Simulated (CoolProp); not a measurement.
The fluid at 321.01 K and 1.26 MPa flows at 0.27 m/s in a round tube of 20 mm bore and 1.5 µm roughness, fully developed (64/Re and Nu = 3.66 if laminar; Colebrook and Gnielinski if turbulent). The same conditions are run with several fluids, on thermodynamics alone (safety and materials aside).

Values from CoolProp's reference Helmholtz-energy equation of state of each fluid (CHF3 (R23): Penoncello 2003; normal hydrogen: Leachman 2009; C2F6 (R116): Lemmon 2006; CH2F2 (R32): Tillner-Roth 1997; R404A: Lemmon 2003). Blends and air are pseudo-pure fits.

Q: Rank CHF3 (R23), normal hydrogen, C2F6 (R116), CH2F2 (R32), R404A by Reynolds number, highest first.

A: C2F6 (R116) (25200), R404A (22200), CHF3 (R23) (12000), CH2F2 (R32) (10500), normal hydrogen (544)

```json
[
 {"fluid": "CHF3 (R23)", "Darcy friction factor": "0.0296", "pressure drop (Pa/m)": "1.93", "heat-transfer coefficient (W/(m² K))": "30.4", "mass flow (kg/h)": "10.9"},
 {"fluid": "normal hydrogen", "Darcy friction factor": "0.118", "pressure drop (Pa/m)": "0.202", "heat-transfer coefficient (W/(m² K))": "36.2", "mass flow (kg/h)": "0.289"},
 {"fluid": "C2F6 (R116)", "Darcy friction factor": "0.0247", "pressure drop (Pa/m)": "3.28", "heat-transfer coefficient (W/(m² K))": "56.2", "mass flow (kg/h)": "22.3"},
 {"fluid": "CH2F2 (R32)", "Darcy friction factor": "0.0306", "pressure drop (Pa/m)": "1.57", "heat-transfer coefficient (W/(m² K))": "30.2", "mass flow (kg/h)": "8.59"},
 {"fluid": "R404A", "Darcy friction factor": "0.0254", "pressure drop (Pa/m)": "2.61", "heat-transfer coefficient (W/(m² K))": "53.4", "mass flow (kg/h)": "17.2"}
]
```

Transport values come from each fluid's own correlations; those of C2F6 (R116), CH2F2 (R32) are estimates that may be off by 10 % or more.
